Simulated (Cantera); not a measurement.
What does this Cantera script print?

```python
import numpy as np
import cantera as ct

gas_names = """
    O2 SO2
""".split()
cond_names = """
    Fe(c) FeO(s) FeS(L) Fe2O3(s) Fe3O4(s)
""".split()


# ... load() reads the species with a 1 bar reference pressure and builds the phases ...
species = {s.name: s for s in load("nasa_gas.yaml", gas_names) + load("nasa_condensed.yaml", cond_names)}
T = 1575
g = {n: (s.thermo.h(T) - T * s.thermo.s(T)) / (ct.gas_constant * T * np.log(10)) for n, s in species.items()}
valid = cond_names  # the entries whose range holds T


def stable(la, lb):
    # potentials (over RT ln 10) of the two non-metals from log10 p(O2) and log10 p(SO2) in bar
    mu = {}
    mu["O"] = (g["O2"] + la) / 2
    mu["S"] = (g["SO2"] + lb - 2 * mu["O"]) / 1
    cost = {}
    for n in valid:
        c = species[n].composition
        cost[n] = (g[n] - sum(c.get(e, 0) * m for e, m in mu.items())) / c["Fe"]
    return min(cost, key=cost.get)


results = []
for lb in [1, 0, -1, -2, -3, -4, -5, -6, -7, -8, -9, -10, -11, -12, -13]:
    row = [stable(la, lb) for la in [-23, -21.8, -20.6, -19.4, -18.2, -16.9, -15.7, -14.5, -13.3, -12.1, -10.9, -9.7, -8.5, -7.3, -6.1, -4.8, -3.6, -2.4, -1.2, 0]]
    results.append(row)
    print(f"{lb:6.1f}  " + " ".join(f"{valid.index(n):x}" for n in row))
print("key: " + ", ".join(f"{i:x} {n}" for i, n in enumerate(valid)))
```

Result:

```
   1.0  2 2 2 2 2 2 2 2 2 2 2 2 2 2 4 4 4 4 3 3
   0.0  2 2 2 2 2 2 2 2 2 2 2 2 2 1 4 4 4 4 3 3
  -1.0  2 2 2 2 2 2 2 2 2 2 2 2 2 1 4 4 4 4 3 3
  -2.0  2 2 2 2 2 2 2 2 2 2 2 2 1 1 4 4 4 4 3 3
  -3.0  2 2 2 2 2 2 2 2 2 2 2 1 1 1 4 4 4 4 3 3
  -4.0  2 2 2 2 2 2 2 2 2 2 2 1 1 1 4 4 4 4 3 3
  -5.0  2 2 2 2 2 2 2 2 2 2 1 1 1 1 4 4 4 4 3 3
  -6.0  2 2 2 2 2 2 2 2 2 2 1 1 1 1 4 4 4 4 3 3
  -7.0  2 2 2 2 2 2 2 2 2 0 1 1 1 1 4 4 4 4 3 3
  -8.0  2 2 2 2 2 2 2 2 0 0 1 1 1 1 4 4 4 4 3 3
  -9.0  2 2 2 2 2 2 2 0 0 0 1 1 1 1 4 4 4 4 3 3
 -10.0  2 2 2 2 2 2 0 0 0 0 1 1 1 1 4 4 4 4 3 3
 -11.0  2 2 2 2 2 0 0 0 0 0 1 1 1 1 4 4 4 4 3 3
 -12.0  2 2 2 2 2 0 0 0 0 0 1 1 1 1 4 4 4 4 3 3
 -13.0  2 2 2 2 0 0 0 0 0 0 1 1 1 1 4 4 4 4 3 3
key: 0 Fe(c), 1 FeO(s), 2 FeS(L), 3 Fe2O3(s), 4 Fe3O4(s)
```

Source: NASA polynomial tables (part measured, part estimated), evaluated in Cantera. FeO, FeS: taken at fixed stoichiometry. Part of the grid cannot be reached: there another gas would pass 10 bar, or a non-metal would condense.
